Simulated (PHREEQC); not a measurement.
Part of a PHREEQC output (ion-association model, phreeqc.dat) (species under 1e-09 mol/kgw left out):

```
Initial solution 1.

-----------------------------Solution composition------------------------------

	Elements           Molality       Moles

	Ca                1.020e-02   1.020e-02
	Cl                1.554e-02   1.554e-02
	Cu(2)             2.329e-04   2.329e-04
	K                 5.013e-05   5.013e-05
	Mg                5.594e-03   5.594e-03
	Na                2.366e-02   2.366e-02
	S(6)              1.999e-02   1.999e-02

----------------------------Description of solution----------------------------

                                       pH  =   3.260
                                       pe  =   9.200
    Specific Conductance (µS/cm,   3°C)  = 2735
                        Density (g/cm³)  =   1.00337
                               Volume (L)  =   1.00021
                        Activity of water  =   0.999
                 Ionic strength (mol/kgw)  =   7.248e-02
                       Mass of water (kg)  =   1.000e+00
                 Total alkalinity (eq/kg)  =  -9.315e-04
                       Temperature (°C)  =   3.40
                  Electrical balance (eq)  =   1.192e-03
 Percent error, 100*(Cat-|An|)/(Cat+|An|)  =   1.29
                               Iterations  =   5
                                  Total H  = 1.110134e+02
                                  Total O  = 5.558616e+01

----------------------------Distribution of species----------------------------

                                               Log       Log       Log    mole V
   Species          Molality    Activity  Molality  Activity     Gamma  cm³/mol

   H+              6.520e-04   5.495e-04    -3.186    -3.260    -0.074      0.00
   H2O             5.551e+01   9.988e-01     1.744    -0.001     0.000     18.02
Ca            1.020e-02
   Ca+2            7.280e-03   3.197e-03    -2.138    -2.495    -0.357    -18.21
   CaSO4           2.915e-03   2.964e-03    -2.535    -2.528     0.007      6.33
   CaHSO4+         1.034e-05   8.332e-06    -4.985    -5.079    -0.094     (0)
Cl            1.554e-02
   Cl-             1.554e-02   1.236e-02    -1.809    -1.908    -0.100     17.00
   CuCl+           9.401e-07   7.496e-07    -6.027    -6.125    -0.098      8.89
   CuCl2           3.804e-09   3.868e-09    -8.420    -8.413     0.007     -5.07
Cu(2)         2.329e-04
   Cu+2            1.571e-04   7.049e-05    -3.804    -4.152    -0.348    -26.16
   CuSO4           7.482e-05   7.608e-05    -4.126    -4.119     0.007      9.22
   CuCl+           9.401e-07   7.496e-07    -6.027    -6.125    -0.098      8.89
   CuCl2           3.804e-09   3.868e-09    -8.420    -8.413     0.007     -5.07
   CuOH+           1.607e-09   1.281e-09    -8.794    -8.892    -0.098     (0)
K             5.013e-05
   K+              4.874e-05   3.867e-05    -4.312    -4.413    -0.101      8.18
   KSO4-           1.383e-06   1.124e-06    -5.859    -5.949    -0.090     33.28
Mg            5.594e-03
   Mg+2            4.126e-03   1.869e-03    -2.385    -2.728    -0.344    -20.45
   MgSO4           1.468e-03   1.493e-03    -2.833    -2.826     0.007      4.66
Na            2.366e-02
   Na+             2.305e-02   1.865e-02    -1.637    -1.729    -0.092     -2.75
   NaSO4-          6.163e-04   5.008e-04    -3.210    -3.300    -0.090     15.79
S(6)          1.999e-02
   SO4-2           1.463e-02   6.209e-03    -1.835    -2.207    -0.372     10.47
   CaSO4           2.915e-03   2.964e-03    -2.535    -2.528     0.007      6.33
   MgSO4           1.468e-03   1.493e-03    -2.833    -2.826     0.007      4.66
   NaSO4-          6.163e-04   5.008e-04    -3.210    -3.300    -0.090     15.79
   HSO4-           2.691e-04   2.168e-04    -3.570    -3.664    -0.094     38.13
   CuSO4           7.482e-05   7.608e-05    -4.126    -4.119     0.007      9.22
   CaHSO4+         1.034e-05   8.332e-06    -4.985    -5.079    -0.094     (0)
   KSO4-           1.383e-06   1.124e-06    -5.859    -5.949    -0.090     33.28

------------------------------Saturation indices-------------------------------

  Phase               SI** log IAP   log K(276 K,   1 atm)

  Gypsum           -0.10     -4.70   -4.61  CaSO4:2H2O
  H2(g)           -24.94    -27.97   -3.03  H2
  H2O(g)           -2.11     -0.00    2.11  H2O
  Halite           -5.19     -3.64    1.55  NaCl
  O2(g)           -41.26    -43.96   -2.70  O2
  Sylvite          -7.10     -6.32    0.78  KCl

**For a gas, SI = log10(fugacity). Fugacity = pressure * phi / 1 atm.
  For ideal gases, phi = 1.
```

Problem. What share of the Ca does its main species hold, and what mean charge does dissolved Ca carry?

Solution. Ca+2 holds 71 % of the Ca; over all its species the charge per Ca is 1.43.

Precipitation was switched off in this run. At this temperature some constants are extrapolated from 25 °C, and those without enthalpy data are left unchanged. Rows of some solids may be left out of the saturation table. Solids whose constants lack an enthalpy keep their 25 °C log K in the table.
